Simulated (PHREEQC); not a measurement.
0.094 mol of Quartz (SiO2) reacts with 1 kg of water at 60 °C by the database's rate law, with 5.9 m² per mol, salt factor 1. Oxygen is held at 0.21 atm. No CO2 enters from the air. No other solid was allowed to form.

Base run: PHREEQC, ion-association model, phreeqc.dat. Each further column changes one thing. The table gives dissolved Si (mol/kgw).

| time (s) | base | surface area ten times larger | temperature from 60 to 75 °C |
|---|---|---|---|
| 187500 | 9.57e-8 | 9.56e-7 | 3.88e-7 |
| 562500 | 2.87e-7 | 2.86e-6 | 1.16e-6 |
| 937500 | 4.78e-7 | 4.75e-6 | 1.94e-6 |
| 1310000 | 6.69e-7 | 6.62e-6 | 2.71e-6 |
| 1690000 | 8.61e-7 | 8.50e-6 | 3.48e-6 |
| 1880000 | 9.56e-7 | 9.42e-6 | 3.86e-6 |
| 2250000 | 1.15e-6 | 1.13e-5 | 4.63e-6 |
| 2620000 | 1.34e-6 | 1.31e-5 | 5.40e-6 |
| 3000000 | 1.53e-6 | 1.49e-5 | 6.17e-6 |

Constants without temperature data keep their 25 °C values here.
